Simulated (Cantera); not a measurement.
Cantera run:

```python
import numpy as np
import cantera as ct

gas_names = """
    O2 N2
""".split()
cond_names = """
    B(b) BN(s) B2O3(L)
""".split()


# ... load() reads the species with a 1 bar reference pressure and builds the phases ...
species = {s.name: s for s in load("nasa_gas.yaml", gas_names) + load("nasa_condensed.yaml", cond_names)}
T = 1425
g = {n: (s.thermo.h(T) - T * s.thermo.s(T)) / (ct.gas_constant * T * np.log(10)) for n, s in species.items()}
valid = cond_names  # the entries whose range holds T


def stable(la, lb):
    # potentials (over RT ln 10) of the two non-metals from log10 p(O2) and log10 p(N2) in bar
    mu = {}
    mu["O"] = (g["O2"] + la) / 2
    mu["N"] = (g["N2"] + lb) / 2
    cost = {}
    for n in valid:
        c = species[n].composition
        cost[n] = (g[n] - sum(c.get(e, 0) * m for e, m in mu.items())) / c["B"]
    return min(cost, key=cost.get)


results = []
for lb in [0, -1.2, -2.4, -3.7, -4.9, -6.1, -7.3, -8.6, -9.8, -11]:
    row = [stable(la, lb) for la in [-18, -17.1, -16.3, -15.4, -14.5, -13.7, -12.8, -12, -11.1, -10.2, -9.4, -8.5, -7.6, -6.8, -5.9, -5, -4.2, -3.3, -2.5, -1.6, -0.7, 0.1, 1]]
    results.append(row)
    print(f"{lb:6.1f}  " + " ".join(f"{valid.index(n):x}" for n in row))
print("key: " + ", ".join(f"{i:x} {n}" for i, n in enumerate(valid)))
```

Output:

```
   0.0  1 1 2 2 2 2 2 2 2 2 2 2 2 2 2 2 2 2 2 2 2 2 2
  -1.2  1 2 2 2 2 2 2 2 2 2 2 2 2 2 2 2 2 2 2 2 2 2 2
  -2.4  2 2 2 2 2 2 2 2 2 2 2 2 2 2 2 2 2 2 2 2 2 2 2
  -3.7  2 2 2 2 2 2 2 2 2 2 2 2 2 2 2 2 2 2 2 2 2 2 2
  -4.9  2 2 2 2 2 2 2 2 2 2 2 2 2 2 2 2 2 2 2 2 2 2 2
  -6.1  2 2 2 2 2 2 2 2 2 2 2 2 2 2 2 2 2 2 2 2 2 2 2
  -7.3  2 2 2 2 2 2 2 2 2 2 2 2 2 2 2 2 2 2 2 2 2 2 2
  -8.6  2 2 2 2 2 2 2 2 2 2 2 2 2 2 2 2 2 2 2 2 2 2 2
  -9.8  2 2 2 2 2 2 2 2 2 2 2 2 2 2 2 2 2 2 2 2 2 2 2
 -11.0  2 2 2 2 2 2 2 2 2 2 2 2 2 2 2 2 2 2 2 2 2 2 2
key: 0 B(b), 1 BN(s), 2 B2O3(L)
```

Source: NASA polynomial tables (part measured, part estimated), evaluated in Cantera.
